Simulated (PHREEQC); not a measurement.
PHREEQC input (ion-association model, phreeqc.dat):

```
SOLUTION 1
  temp 80
  units mmol/kgw
  pH 7 charge
END
USE solution 1
INCREMENTAL_REACTIONS true
KINETICS 1
  Quartz
    -formula SiO2
    -m0 0.35
    -parms 2.4 1
  -steps 1.25e+07 1.25e+07 1.25e+07 1.25e+07 1.25e+07 1.25e+07 1.25e+07 1.25e+07 1.25e+07 1.25e+07 1.25e+07 1.25e+07 1.25e+07 1.25e+07 1.25e+07 1.25e+07
  -cvode true
EQUILIBRIUM_PHASES 1
  O2(g) -0.68 10
SELECTED_OUTPUT 1
  -reset false
  -pH true
  -pe true
  -ionic_strength true
  -water true
  -kinetic_reactants Quartz
  -totals Si
  -molalities H+ H4SiO4 OH- O2 H3SiO4- H2SiO4-2
  -saturation_indices Quartz SiO2(a)
PRINT
  -reset false
END
```

Selected output (columns that matter, 16 of 16 rows; time (s) added in front):

```
time (s)	pH	mu	Si	m_H+	m_H4SiO4	m_OH-	si_Quartz	si_SiO2(a)	k_Quartz	dk_Quartz
1.25e+07	6.2678	5.4024e-07	5.7363e-05	5.4024e-07	5.7301e-05	4.7808e-07	-0.9452	-1.9119	0.34994	-5.7363e-05
2.5e+07	6.2467	5.6713e-07	0.00010821	5.6713e-07	0.0001081	4.5543e-07	-0.6695	-1.6362	0.34989	-5.0849e-05
3.75e+07	6.2296	5.8995e-07	0.00015329	5.8995e-07	0.00015314	4.3782e-07	-0.5183	-1.485	0.34985	-4.5076e-05
5e+07	6.2155	6.0947e-07	0.00019325	6.0947e-07	0.00019306	4.2382e-07	-0.4177	-1.3844	0.34981	-3.9959e-05
6.25e+07	6.2037	6.2627e-07	0.00022867	6.2627e-07	0.00022846	4.1246e-07	-0.3445	-1.3112	0.34977	-3.5423e-05
7.5e+07	6.1937	6.4079e-07	0.00026007	6.4079e-07	0.00025983	4.0312e-07	-0.2887	-1.2554	0.34974	-3.1398e-05
8.75e+07	6.1853	6.534e-07	0.00028791	6.5339e-07	0.00028765	3.9536e-07	-0.2445	-1.2112	0.34971	-2.7835e-05
1e+08	6.178	6.6437e-07	0.00031258	6.6437e-07	0.00031231	3.8883e-07	-0.2088	-1.1755	0.34969	-2.4677e-05
1.125e+08	6.1718	6.7395e-07	0.00033446	6.7395e-07	0.00033417	3.8331e-07	-0.1794	-1.1461	0.34967	-2.1877e-05
1.25e+08	6.1665	6.8233e-07	0.00035386	6.8233e-07	0.00035355	3.7861e-07	-0.1549	-1.1216	0.34965	-1.9395e-05
1.375e+08	6.1618	6.8968e-07	0.00037105	6.8968e-07	0.00037074	3.7458e-07	-0.1343	-1.101	0.34963	-1.7195e-05
1.5e+08	6.1578	6.9612e-07	0.0003863	6.9612e-07	0.00038597	3.7111e-07	-0.1168	-1.0835	0.34961	-1.5244e-05
1.625e+08	6.1543	7.0179e-07	0.00039981	7.0179e-07	0.00039948	3.6812e-07	-0.1019	-1.0686	0.3496	-1.3515e-05
1.75e+08	6.1512	7.0678e-07	0.00041179	7.0678e-07	0.00041145	3.6553e-07	-0.089	-1.0557	0.34959	-1.1982e-05
1.875e+08	6.1485	7.1117e-07	0.00042242	7.1117e-07	0.00042207	3.6327e-07	-0.078	-1.0447	0.34958	-1.0622e-05
2e+08	6.1461	7.1504e-07	0.00043183	7.1504e-07	0.00043148	3.6131e-07	-0.0684	-1.0351	0.34957	-9.4178e-06
```

Constants without temperature data keep their 25 °C values here.
